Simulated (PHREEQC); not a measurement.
**Copper plating or etch bath (model solution)**

A solution holds 100 mmol/kgw Cu(BF4)2, 4.3 mmol/kgw H2SO4 and 72 mmol/kgw Na2SO4, at 25 °C. Closed to the air; pH follows from the charge balance.

Model: ion-association model, wateq4f.dat, run in PHREEQC.

Problem. Give the saturation index SI = log(IAP/K) of Tenorite (CuO), Cu(OH)2 (Cu(OH)2), Mirabilite (Na2SO4:10H2O), Chalcanthite (CuSO4:5H2O), CuF2:2H2O (CuF2:2H2O), before anything precipitates. Which could form?

Solution. Tenorite -4.63; Cu(OH)2 -5.65; Mirabilite -3.02; Chalcanthite -1.19; CuF2:2H2O -2.80. All of them are undersaturated. (pH 2.36.)

Real BF4- forms and hydrolyses slowly; the run takes it at equilibrium.
